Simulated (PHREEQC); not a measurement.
Metal-bearing waste water: an equilibrium model

Make-up at 25 °C: 0.096 mol FeSO4, 0.00034 mol H3AsO4, 0.018 mol NaHCO3 and 0.084 mol NaCl per kg of water. Closed to the air; pH follows from the charge balance.

Model: ion-association model, wateq4f.dat, run in PHREEQC.

Question: Give the saturation index SI = log(IAP/K) of Melanterite (FeSO4:7H2O), Halite (NaCl), Nahcolite (NaHCO3), Siderite (FeCO3), Mirabilite (Na2SO4:10H2O), before anything precipitates. Which could form?

Answer: Melanterite -1.50; Halite -4.00; Nahcolite -2.94; Siderite +3.32; Mirabilite -3.10. Supersaturated: Siderite. (pH 6.92.)

A positive SI says that a solid can form, not how fast.
